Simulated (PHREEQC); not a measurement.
TMAH is added in steps, without added water, to 1 kg of water holding 29 mmol/kgw KH2PO4, 0.47 mmol/kgw NaOH and 34 mmol/kgw KCl, at 55 °C. O2 is buffered at 0.21 atm. CO2 from the air is kept out. No solid was allowed to form.

Base run: PHREEQC, ion-association model, phreeqc.dat. Each further column changes one thing. The table gives PO4-3 (mol/kgw).

```json
[
 {"TMAH added (mol)": "0", "base": "1.61e-10", "0.0087 mol/kgw HCl added": "0", "KCl from 0.034 to 0.0306 mol/kgw": "1.59e-10", "0.00084 mol/kgw Na2HPO4 added": "1.07e-9", "solids may form": "1.61e-10"},
 {"TMAH added (mol)": "0.006", "base": "3.33e-8", "0.0087 mol/kgw HCl added": "6.76e-14", "KCl from 0.034 to 0.0306 mol/kgw": "3.31e-8", "0.00084 mol/kgw Na2HPO4 added": "4.28e-8", "solids may form": "3.33e-8"},
 {"TMAH added (mol)": "0.012", "base": "1.76e-7", "0.0087 mol/kgw HCl added": "1.03e-8", "KCl from 0.034 to 0.0306 mol/kgw": "1.75e-7", "0.00084 mol/kgw Na2HPO4 added": "2.02e-7", "solids may form": "1.76e-7"},
 {"TMAH added (mol)": "0.018", "base": "6.29e-7", "0.0087 mol/kgw HCl added": "9.39e-8", "KCl from 0.034 to 0.0306 mol/kgw": "6.25e-7", "0.00084 mol/kgw Na2HPO4 added": "6.91e-7", "solids may form": "6.29e-7"},
 {"TMAH added (mol)": "0.024", "base": "2.65e-6", "0.0087 mol/kgw HCl added": "3.69e-7", "KCl from 0.034 to 0.0306 mol/kgw": "2.64e-6", "0.00084 mol/kgw Na2HPO4 added": "2.85e-6", "solids may form": "2.65e-6"},
 {"TMAH added (mol)": "0.03", "base": "0.000752", "0.0087 mol/kgw HCl added": "1.33e-6", "KCl from 0.034 to 0.0306 mol/kgw": "0.000748", "0.00084 mol/kgw Na2HPO4 added": "0.000767", "solids may form": "0.000752"},
 {"TMAH added (mol)": "0.036", "base": "0.00365", "0.0087 mol/kgw HCl added": "1.28e-5", "KCl from 0.034 to 0.0306 mol/kgw": "0.00363", "0.00084 mol/kgw Na2HPO4 added": "0.00372", "solids may form": "0.00365"},
 {"TMAH added (mol)": "0.042", "base": "0.00634", "0.0087 mol/kgw HCl added": "0.00240", "KCl from 0.034 to 0.0306 mol/kgw": "0.00631", "0.00084 mol/kgw Na2HPO4 added": "0.00647", "solids may form": "0.00634"},
 {"TMAH added (mol)": "0.048", "base": "0.00878", "0.0087 mol/kgw HCl added": "0.00523", "KCl from 0.034 to 0.0306 mol/kgw": "0.00875", "0.00084 mol/kgw Na2HPO4 added": "0.00897", "solids may form": "0.00878"},
 {"TMAH added (mol)": "0.054", "base": "0.0110", "0.0087 mol/kgw HCl added": "0.00781", "KCl from 0.034 to 0.0306 mol/kgw": "0.0109", "0.00084 mol/kgw Na2HPO4 added": "0.0112", "solids may form": "0.0110"},
 {"TMAH added (mol)": "0.06", "base": "0.0129", "0.0087 mol/kgw HCl added": "0.0101", "KCl from 0.034 to 0.0306 mol/kgw": "0.0129", "0.00084 mol/kgw Na2HPO4 added": "0.0132", "solids may form": "0.0129"}
]
```

(CH3)4N+ isn't in the database: it is added as a free cation with an ion size of 4 Å. At this temperature some constants are extrapolated from 25 °C, and those without enthalpy data are left unchanged. Solids allowed in the column 'solids may form': Halite, Sylvite.
